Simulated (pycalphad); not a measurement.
Source of the numbers: pycalphad with the COST 507 light-alloy database (1999); pressure 1 atm. The data set is of 1999 and partly superseded.

### Question
Which phases does Al-42 at.% Mg hold at 683 K, with what compositions and amounts?

### Answer
ALMG_BETA with 38.9 at.% Mg and ALMG_GAMMA with 49.4 at.% Mg. The lever rule gives (42 − 38.9)/(49.4 − 38.9) = 0.30 of ALMG_GAMMA and 0.70 of ALMG_BETA.

### Question
Which phases does Al-72 at.% Mg hold at 433 K, with what compositions and amounts?

### Answer
ALMG_GAMMA with 58.6 at.% Mg and hcp with 98.1 at.% Mg. The lever rule gives (72 − 58.6)/(98.1 − 58.6) = 0.34 of hcp and 0.66 of ALMG_GAMMA.

### Question
Which phases does Al-63 at.% Mg hold at 621 K, with what compositions and amounts?

### Answer
ALMG_GAMMA with 59.3 at.% Mg and hcp with 92.3 at.% Mg. The lever rule gives (63 − 59.3)/(92.3 − 59.3) = 0.11 of hcp and 0.89 of ALMG_GAMMA.

### Question
Which phases does Al-48 at.% Mg hold at 642 K, with what compositions and amounts?

### Answer
ALMG_EPS with 43.4 at.% Mg and ALMG_GAMMA with 50.8 at.% Mg. The lever rule gives (48 − 43.4)/(50.8 − 43.4) = 0.62 of ALMG_GAMMA and 0.38 of ALMG_EPS.

Database names, with the compositions (at.%) that they take in these runs: ALMG_GAMMA: Mg 49-60 Al 40-51; ALMG_BETA: Al 61 Mg 39; ALMG_EPS: Al 57 Mg 43.
